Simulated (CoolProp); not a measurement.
A single-stage vapour-compression cycle with the fluid: evaporating at 306.15 K (dew point), condensing at 358.15 K (bubble point), superheat 8 K, subcooling 5 K, compressor efficiency 0.8, no pressure losses. The same conditions are run with several fluids, on thermodynamics alone (safety and materials aside).

Computed with CoolProp (reference Helmholtz-energy equation of state of each fluid (dimethyl ether: Wu 2011; isopentane: Lemmon 2006; propyne: Polt 1992; diethyl ether: Thol 2014; R142b: Lemmon 2006; n-perfluoropentane: Gao 2022)). The equations of Platzer and Polt are older, rougher fits.

```csv
fluid,cooling COP,pressure ratio,discharge temperature (K),refrigerating effect (kJ/kg),volumetric capacity (kJ/m³)
dimethyl ether,3.62,3.34,381.2,277,4110
isopentane,3.77,4.27,358.2,238,831
propyne,3.71,3.41,386.9,341,4310
diethyl ether,3.85,4.75,359.9,258,733
R142b,3.67,3.58,371.6,137,2520
n-perfluoropentane,2.94,4.66,358.2,43.9,594
```

The compression ends wet for: isopentane; n-perfluoropentane.
